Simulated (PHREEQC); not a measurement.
PHREEQC input (ion-association model, phreeqc.dat):

```
SOLUTION 1
  temp 52
  units mmol/kgw
  pH 7 charge
  Cl 63.5
  Cd 31
  K 1.5
  C(4) 1 CO2(g) -1
END
```

Output:

```
Initial solution 1.

-----------------------------Solution composition------------------------------

	Elements           Molality       Moles

	C(4)              1.895e-03   1.895e-03  Equilibrium with CO2(g)
	Cd                3.100e-02   3.100e-02
	Cl                6.350e-02   6.350e-02
	K                 1.500e-03   1.500e-03

----------------------------Description of solution----------------------------

                                       pH  =   4.468      Charge balance
                                       pe  =   4.000
    Specific Conductance (µS/cm,  52°C)  = 6045
                        Density (g/cm³)  =   0.99202
                               Volume (L)  =   1.01397
                        Activity of water  =   0.999
                 Ionic strength (mol/kgw)  =   5.073e-02
                       Mass of water (kg)  =   1.000e+00
                 Total alkalinity (eq/kg)  =   1.370e-16
                       Total CO2 (mol/kg)  =   1.895e-03
                       Temperature (°C)  =  52.00
                  Electrical balance (eq)  =   1.184e-12
 Percent error, 100*(Cat-|An|)/(Cat+|An|)  =   0.00
                               Iterations  =   8
                                  Total H  = 1.110125e+02
                                  Total O  = 5.551005e+01

----------------------------Distribution of species----------------------------

                                               Log       Log       Log    mole V
   Species          Molality    Activity  Molality  Activity     Gamma  cm³/mol

   H+              4.016e-05   3.401e-05    -4.396    -4.468    -0.072      0.00
   OH-             2.255e-09   1.808e-09    -8.647    -8.743    -0.096     -3.53
   H2O             5.551e+01   9.987e-01     1.744    -0.001     0.000     18.25
C(4)          1.895e-03
   CO2             1.855e-03   1.877e-03    -2.732    -2.727     0.005     35.76
   HCO3-           3.482e-05   2.856e-05    -4.458    -4.544    -0.086     26.06
   CdHCO3+         4.948e-06   4.017e-06    -5.306    -5.396    -0.091     (0)
   (CO2)2          1.372e-07   1.388e-07    -6.863    -6.858     0.005     71.53
   CdCO3           1.996e-10   2.020e-10    -9.700    -9.695     0.005     (0)
   CO3-2           1.263e-10   5.716e-11    -9.899   -10.243    -0.344     -4.54
   Cd(CO3)2-2      8.401e-17   3.650e-17   -16.076   -16.438    -0.362     (0)
Cd            3.100e-02
   CdCl+           1.847e-02   1.500e-02    -1.733    -1.824    -0.091     11.54
   Cd+2            1.024e-02   4.448e-03    -1.990    -2.352    -0.362    -17.56
   CdCl2           2.201e-03   2.226e-03    -2.657    -2.652     0.005     23.14
   CdCl3-          8.166e-05   6.630e-05    -4.088    -4.178    -0.091     55.65
   CdHCO3+         4.948e-06   4.017e-06    -5.306    -5.396    -0.091     (0)
   CdOHCl          3.048e-07   3.083e-07    -6.516    -6.511     0.005     (0)
   CdOH+           8.391e-08   6.813e-08    -7.076    -7.167    -0.091     (0)
   Cd2OH+3         7.115e-09   1.090e-09    -8.148    -8.962    -0.815     (0)
   CdCO3           1.996e-10   2.020e-10    -9.700    -9.695     0.005     (0)
   Cd(OH)2         1.693e-14   1.713e-14   -13.771   -13.766     0.005     (0)
   Cd(CO3)2-2      8.401e-17   3.650e-17   -16.076   -16.438    -0.362     (0)
   Cd(OH)3-        6.952e-23   5.644e-23   -22.158   -22.248    -0.091     (0)
   Cd(OH)4-2       3.400e-32   1.477e-32   -31.469   -31.831    -0.362     (0)
Cl            6.350e-02
   Cl-             4.038e-02   3.251e-02    -1.394    -1.488    -0.094     18.44
   CdCl+           1.847e-02   1.500e-02    -1.733    -1.824    -0.091     11.54
   CdCl2           2.201e-03   2.226e-03    -2.657    -2.652     0.005     23.14
   CdCl3-          8.166e-05   6.630e-05    -4.088    -4.178    -0.091     55.65
   CdOHCl          3.048e-07   3.083e-07    -6.516    -6.511     0.005     (0)
H(0)          1.265e-20
   H2              6.326e-21   6.400e-21   -20.199   -20.194     0.005     28.59
K             1.500e-03
   K+              1.500e-03   1.205e-03    -2.824    -2.919    -0.095      9.81
O(0)          0.000e+00
   O2              0.000e+00   0.000e+00   -44.009   -44.004     0.005     32.02

------------------------------Saturation indices-------------------------------

  Phase               SI** log IAP   log K(325 K,   1 atm)

  Cd(OH)2          -7.07      6.58   13.65  Cd(OH)2
  CO2(g)           -1.00     -2.73   -1.73  CO2	 Pressure   0.1 atm, phi 1.000
  H2(g)           -17.06    -20.19   -3.14  H2
  H2O(g)           -0.87     -0.00    0.87  H2O
  O2(g)           -40.97    -44.00   -3.04  O2
  Otavite          -0.49    -12.59  -12.10  CdCO3
  Sylvite          -5.43     -4.41    1.02  KCl

**For a gas, SI = log10(fugacity). Fugacity = pressure * phi / 1 atm.
  For ideal gases, phi = 1.
```

No solid was allowed to form. At this temperature some constants are extrapolated from 25 °C, and those without enthalpy data are left unchanged. Rows of some solids may be left out of the saturation table. The pe isn't typed and stays at its default of 4, so the indices of metals, sulfur and redox gases mean little. The printed conductance leaves out ions that have no diffusion coefficient in the database. Solids whose constants lack an enthalpy keep their 25 °C log K in the table.
